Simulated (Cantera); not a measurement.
**Reactions in the system Fe-O-S**

Standard-state values (1 bar) from the NASA 1993 polynomials, evaluated with Cantera. Values are per mole of reaction as written; species without (g) are pure solids or liquids, kept so even where they would boil at 1 bar.

Fe2(SO4)3 + S = 2 FeSO4 + 2 SO2(g)

```json
[
 {"T (K)": "300", "ΔH° (kJ)": "131.6", "ΔS° (J/K)": "398.7", "ΔG° (kJ)": "12.0", "log10 K": "-2.09", "condensed phases": "Fe2(SO4)3(s), S(s), FeSO4(s)"},
 {"T (K)": "500", "ΔH° (kJ)": "125.8", "ΔS° (J/K)": "384.4", "ΔG° (kJ)": "-66.4", "log10 K": "6.93", "condensed phases": "Fe2(SO4)3(s), S(l), FeSO4(s)"},
 {"T (K)": "525", "ΔH° (kJ)": "125.1", "ΔS° (J/K)": "383.0", "ΔG° (kJ)": "-76.0", "log10 K": "7.56", "condensed phases": "Fe2(SO4)3(s), S(l), FeSO4(s)"},
 {"T (K)": "550", "ΔH° (kJ)": "124.4", "ΔS° (J/K)": "381.6", "ΔG° (kJ)": "-85.5", "log10 K": "8.12", "condensed phases": "Fe2(SO4)3(s), S(l), FeSO4(s)"},
 {"T (K)": "575", "ΔH° (kJ)": "123.7", "ΔS° (J/K)": "380.4", "ΔG° (kJ)": "-95.0", "log10 K": "8.63", "condensed phases": "Fe2(SO4)3(s), S(l), FeSO4(s)"},
 {"T (K)": "600", "ΔH° (kJ)": "123.1", "ΔS° (J/K)": "379.4", "ΔG° (kJ)": "-104.5", "log10 K": "9.10", "condensed phases": "Fe2(SO4)3(s), S(l), FeSO4(s)"},
 {"T (K)": "625", "ΔH° (kJ)": "122.5", "ΔS° (J/K)": "378.4", "ΔG° (kJ)": "-114.0", "log10 K": "9.53", "condensed phases": "Fe2(SO4)3(s), S(l), FeSO4(s)"},
 {"T (K)": "650", "ΔH° (kJ)": "121.9", "ΔS° (J/K)": "377.5", "ΔG° (kJ)": "-123.5", "log10 K": "9.92", "condensed phases": "Fe2(SO4)3(s), S(l), FeSO4(s)"},
 {"T (K)": "675", "ΔH° (kJ)": "121.3", "ΔS° (J/K)": "376.6", "ΔG° (kJ)": "-132.9", "log10 K": "10.28", "condensed phases": "Fe2(SO4)3(s), S(l), FeSO4(s)"}
]
```

O2(g) + 4 FeSO4 = 4 SO3(g) + 2 Fe2O3

| T (K) | ΔH° (kJ) | ΔS° (J/K) | ΔG° (kJ) | log10 K |
|---|---|---|---|---|
| 300 | 481.8 | 512.8 | 328.0 | -57.11 |
| 500 | 476.7 | 500.0 | 226.7 | -23.68 |
| 525 | 475.9 | 498.4 | 214.2 | -21.31 |
| 550 | 475.0 | 496.8 | 201.8 | -19.16 |
| 575 | 474.2 | 495.4 | 189.4 | -17.20 |
| 600 | 473.4 | 494.0 | 177.0 | -15.41 |
| 625 | 472.6 | 492.6 | 164.7 | -13.76 |
| 650 | 471.8 | 491.4 | 152.4 | -12.25 |
| 675 | 471.1 | 490.4 | 140.1 | -10.84 |

2 Fe2(SO4)3 + S2(g) = 8 O3(g) + 4 FeS2

| T (K) | ΔH° (kJ) | ΔS° (J/K) | ΔG° (kJ) | log10 K |
|---|---|---|---|---|
| 300 | 5485.9 | 1280.4 | 5101.8 | -888.28 |
| 500 | 5481.4 | 1269.9 | 4846.4 | -506.29 |
| 525 | 5480.2 | 1267.7 | 4814.7 | -479.03 |
| 550 | 5478.9 | 1265.3 | 4783.1 | -454.25 |
| 575 | 5477.5 | 1262.8 | 4751.4 | -431.63 |
| 600 | 5476.1 | 1260.2 | 4719.9 | -410.90 |
| 625 | 5474.5 | 1257.7 | 4688.4 | -391.83 |
| 650 | 5472.8 | 1255.0 | 4657.0 | -374.24 |
| 675 | 5471.1 | 1252.4 | 4625.7 | -357.95 |
